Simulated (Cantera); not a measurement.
An isothermal, constant-pressure homogeneous reactor starts with CH4 : H2 : CO2 = 0.022 : 1 : 0.0077 (molar parts), at 1848 K and 0.0132 atm.

Cantera simulation using GRI-Mech 3.0 (53 species, 325 reactions); the numbers are that mechanism's predictions, not measurements. GRI-Mech 3.0 stops at C3 and has no aromatics, soot or wall deposition, so with more carbon than oxygen in the feed, carbon stays in small species such as C2H2 where larger ones or solid carbon would form. Radical loss at walls, strong at low pressure, is not modelled.

x: mole fraction; the columns are a selection and need not sum to one.

```tsv
t (s)	x CH4	x H2	x CO2	x CH2CO	x H2O2	x H	x O
0.000400	0.0214	0.971	0.00748	<1e-12	<1e-12	2.51e-5	<1e-12
0.00116	0.0213	0.971	0.00747	<1e-12	<1e-12	7.38e-5	<1e-12
0.00339	0.0213	0.971	0.00744	8.06e-12	<1e-12	0.000215	5.73e-12
0.00986	0.0211	0.970	0.00720	3.71e-10	<1e-12	0.000624	4.96e-11
0.0287	0.0200	0.968	0.00547	7.51e-9	<1e-12	0.00169	5.74e-10
0.0836	[?]	0.965	[?]	[?]	<1e-12	[?]	[?]
0.243	0.00718	0.968	1.55e-5	1.37e-7	<1e-12	0.00346	4.81e-9
0.708	0.00242	0.970	1.37e-5	1.68e-7	<1e-12	0.00397	5.88e-9
2.06	0.000922	0.971	1.32e-5	1.50e-7	<1e-12	0.00432	6.03e-9
6.00	[?]	0.972	[?]	[?]	<1e-12	0.00443	[?]
```

**Question.** Complete the blanks.

**Answer.** 
- 0.0836, x CH4: 0.0151
- 0.0836, x CO2: 0.00101
- 0.0836, x CH2CO: 6.15e-8
- 0.0836, x H: 0.00295
- 0.0836, x O: 3.33e-9
- 6.00, x CH4: 0.000607
- 6.00, x CO2: 1.09e-5
- 6.00, x CH2CO: 9.40e-8
- 6.00, x O: 4.34e-9
